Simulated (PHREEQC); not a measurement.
PHREEQC input (ion-association model, wateq4f.dat):

```
SOLUTION 1
  temp 25
  units mol/kgw
  pH 7 charge
  S(6) 0.28
  Ni 0.28
END
```

Output (species under 1e-12 mol/kgw left out):

```
Initial solution 1.

-----------------------------Solution composition------------------------------

	Elements           Molality       Moles

	Ni                2.800e-01   2.800e-01
	S(6)              2.800e-01   2.800e-01

----------------------------Description of solution----------------------------

                                       pH  =   5.937      Charge balance
                                       pe  =   4.000
                        Activity of water  =   0.993
                 Ionic strength (mol/kgw)  =   4.922e-01
                       Mass of water (kg)  =   1.000e+00
                 Total alkalinity (eq/kg)  =  -4.462e-14
                       Temperature (°C)  =  25.00
                  Electrical balance (eq)  =   1.212e-09
 Percent error, 100*(Cat-|An|)/(Cat+|An|)  =   0.00
                               Iterations  =   7
                                  Total H  = 1.110124e+02
                                  Total O  = 5.662622e+01

----------------------------Distribution of species----------------------------

                                               Log       Log       Log    mole V
   Species          Molality    Activity  Molality  Activity     Gamma  cm³/mol

   H+              1.511e-06   1.156e-06    -5.821    -5.937    -0.116      0.00
   OH-             1.357e-08   8.603e-09    -7.867    -8.065    -0.198     (0)
   H2O             5.551e+01   9.932e-01     1.744    -0.003     0.000     18.07
Ni            2.800e-01
   NiSO4           1.561e-01   1.749e-01    -0.807    -0.757     0.049     (0)
   Ni+2            1.231e-01   3.550e-02    -0.910    -1.450    -0.540     (0)
   Ni(SO4)2-2      8.224e-04   2.372e-04    -3.085    -3.625    -0.540     (0)
   NiOH+           5.746e-06   4.211e-06    -5.241    -5.376    -0.135     (0)
   Ni(OH)2         2.341e-09   2.622e-09    -8.631    -8.581     0.049     (0)
S(6)          2.800e-01
   NiSO4           1.561e-01   1.749e-01    -0.807    -0.757     0.049     (0)
   SO4-2           1.222e-01   2.526e-02    -0.913    -1.598    -0.685     (0)
   Ni(SO4)2-2      8.224e-04   2.372e-04    -3.085    -3.625    -0.540     (0)
   HSO4-           4.253e-06   2.838e-06    -5.371    -5.547    -0.176     (0)

------------------------------Saturation indices-------------------------------

  Phase               SI** log IAP   log K(298 K,   1 atm)

  Bunsenite        -2.03     10.42   12.45  NiO
  H2(g)           -19.87    -23.02   -3.15  H2
  H2O(g)           -1.51     -0.00    1.51  H2O
  Morenosite       -0.71     -3.07   -2.36  NiSO4:7H2O
  Ni(OH)2          -0.38     10.42   10.80  Ni(OH)2
  Ni4(OH)6SO4      -3.79     28.21   32.00  Ni4(OH)6SO4
  O2(g)           -43.44    -46.34   -2.89  O2
  Retgersite       -1.03     -3.07   -2.04  NiSO4:6H2O

**For a gas, SI = log10(fugacity). Fugacity = pressure * phi / 1 atm.
  For ideal gases, phi = 1.
```

Precipitation was switched off in this run. Rows of some solids may be left out of the saturation table. The pe isn't typed and stays at its default of 4, so the indices of metals, sulfur and redox gases mean little.
